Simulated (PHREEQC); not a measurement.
PHREEQC input (ion-association model, phreeqc.dat):

```
SOLUTION 1
  temp 20
  units mol/kgw
  pH 7 charge
  Cl 0.0135
  S(6) 0.003983
  Li 0.000166
  Fe(3) 0.0026
END
```

Output (species under 1e-12 mol/kgw left out):

```
Initial solution 1.

-----------------------------Solution composition------------------------------

	Elements           Molality       Moles

	Cl                1.350e-02   1.350e-02
	Fe(3)             2.600e-03   2.600e-03
	Li                1.660e-04   1.660e-04
	S(6)              3.983e-03   3.983e-03

----------------------------Description of solution----------------------------

                                       pH  =   1.947      Charge balance
                                       pe  =   4.000
    Specific Conductance (µS/cm,  20°C)  = 4609
                        Density (g/cm³)  =   0.99893
                               Volume (L)  =   1.00209
                        Activity of water  =   0.999
                 Ionic strength (mol/kgw)  =   2.022e-02
                       Mass of water (kg)  =   1.000e+00
                 Total alkalinity (eq/kg)  =  -1.870e-02
                       Temperature (°C)  =  20.00
                  Electrical balance (eq)  =   2.760e-15
 Percent error, 100*(Cat-|An|)/(Cat+|An|)  =   0.00
                               Iterations  =  17
                                  Total H  = 1.110262e+02
                                  Total O  = 5.552230e+01

----------------------------Distribution of species----------------------------

                                               Log       Log       Log    mole V
   Species          Molality    Activity  Molality  Activity     Gamma  cm³/mol

   H+              1.271e-02   1.131e-02    -1.896    -1.947    -0.051      0.00
   H2O             5.551e+01   9.995e-01     1.744    -0.000     0.000     18.05
Cl            1.350e-02
   Cl-             1.339e-02   1.163e-02    -1.873    -1.934    -0.061     18.01
   FeCl+2          1.006e-04   5.880e-05    -3.997    -4.231    -0.233     (0)
   FeCl2+          4.106e-06   3.590e-06    -5.387    -5.445    -0.058     (0)
   FeCl3           4.156e-09   4.175e-09    -8.381    -8.379     0.002     (0)
Fe(3)         2.600e-03
   FeSO4+          1.679e-03   1.468e-03    -2.775    -2.833    -0.058     (0)
   Fe+3            5.620e-04   1.967e-04    -3.250    -3.706    -0.456     (0)
   FeOH+2          1.424e-04   8.319e-05    -3.847    -4.080    -0.233     (0)
   FeCl+2          1.006e-04   5.880e-05    -3.997    -4.231    -0.233     (0)
   FeHSO4+2        7.764e-05   4.472e-05    -4.110    -4.350    -0.240     (0)
   Fe(SO4)2-       2.754e-05   2.399e-05    -4.560    -4.620    -0.060     (0)
   FeCl2+          4.106e-06   3.590e-06    -5.387    -5.445    -0.058     (0)
   Fe(OH)2+        2.291e-06   2.007e-06    -5.640    -5.697    -0.057     (0)
   Fe2(OH)2+4      2.088e-06   2.298e-07    -5.680    -6.639    -0.958     (0)
   Fe3(OH)4+5      4.844e-09   1.541e-10    -8.315    -9.812    -1.497     (0)
   FeCl3           4.156e-09   4.175e-09    -8.381    -8.379     0.002     (0)
   Fe(OH)3         1.822e-11   1.831e-11   -10.739   -10.737     0.002     (0)
Li            1.660e-04
   Li+             1.654e-04   1.454e-04    -3.781    -3.838    -0.056     -1.17
   LiSO4-          5.530e-07   4.835e-07    -6.257    -6.316    -0.058     (0)
S(6)          3.983e-03
   FeSO4+          1.679e-03   1.468e-03    -2.775    -2.833    -0.058     (0)
   SO4-2           1.306e-03   7.619e-04    -2.884    -3.118    -0.234     14.20
   HSO4-           8.642e-04   7.529e-04    -3.063    -3.123    -0.060     40.01
   FeHSO4+2        7.764e-05   4.472e-05    -4.110    -4.350    -0.240     (0)
   Fe(SO4)2-       2.754e-05   2.399e-05    -4.560    -4.620    -0.060     (0)
   LiSO4-          5.530e-07   4.835e-07    -6.257    -6.316    -0.058     (0)

------------------------------Saturation indices-------------------------------

  Phase               SI** log IAP   log K(293 K,   1 atm)

  Fe(OH)3(a)       -2.76      2.13    4.89  Fe(OH)3
  Goethite          2.95      2.13   -0.82  FeOOH
  H2(g)           -11.93    -15.02   -3.09  H2
  H2O(g)           -1.63     -0.00    1.63  H2O
  Hematite          7.89      4.27   -3.62  Fe2O3
  O2(g)           -61.13    -63.98   -2.85  O2

**For a gas, SI = log10(fugacity). Fugacity = pressure * phi / 1 atm.
  For ideal gases, phi = 1.
```

No solid was allowed to form. Saturation is exceeded, for instance for Hematite (slow to form), Goethite (slow to form); the values hold only as long as no solid forms. Rows of some solids may be left out of the saturation table. The pe isn't typed and stays at its default of 4, so the indices of metals, sulfur and redox gases mean little. The printed conductance leaves out ions that have no diffusion coefficient in the database.
